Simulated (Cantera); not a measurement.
## Dilute partial oxidation

An isothermal, constant-pressure homogeneous reactor starts with 1.27 % C2H6, 0.978 % O2, 97.8 % N2, equivalence ratio 4.5, at 1050 K and 6.10 bar.

Model: GRI-Mech 3.0 (53 species, 325 reactions), integrated in Cantera.

```tsv
t (s)	x C2H6	x O2	x HCN	x H2	x CH2O	x OH	x NO
8.00e-6	0.0127	0.00978	<1e-12	4.73e-12	<1e-12	<1e-12	<1e-12
2.20e-5	0.0127	0.00978	<1e-12	5.53e-11	5.72e-12	<1e-12	<1e-12
6.02e-5	0.0127	0.00978	<1e-12	5.99e-10	4.05e-11	<1e-12	<1e-12
0.000165	0.0127	0.00978	<1e-12	4.62e-9	2.85e-10	1.27e-12	<1e-12
0.000454	0.0127	0.00978	<1e-12	2.51e-8	2.20e-9	2.95e-12	<1e-12
0.00124	0.0127	0.00977	<1e-12	1.04e-7	1.67e-8	7.47e-12	<1e-12
0.00341	0.0127	0.00977	<1e-12	4.32e-7	1.09e-7	2.98e-11	<1e-12
0.00937	0.0127	0.00977	<1e-12	2.35e-6	5.96e-7	1.57e-10	<1e-12
0.0257	0.0126	0.00975	<1e-12	1.94e-5	2.59e-6	8.56e-10	<1e-12
0.0706	0.0116	0.00932	<1e-12	0.000279	1.06e-5	8.17e-9	<1e-12
0.194	0.000947	3.51e-5	2.62e-11	0.00591	5.81e-5	2.73e-10	6.70e-12
0.531	0.000714	2.63e-6	2.67e-11	0.00614	9.21e-6	4.20e-11	4.58e-12
1.46	0.000525	6.54e-8	2.70e-11	0.00632	7.35e-7	2.79e-11	3.74e-12
4.00	0.000378	2.26e-11	2.72e-11	0.00653	3.29e-8	2.26e-11	4.41e-12
```
x: mole fraction; the columns are a selection and need not sum to one.

Equilibrium at this temperature and pressure: C2H6 3.36e-7, O2 <1e-12, HCN 7.04e-5, H2 0.0256, CH2O 1.57e-9, OH <1e-12, NO <1e-12 (gas phase only).
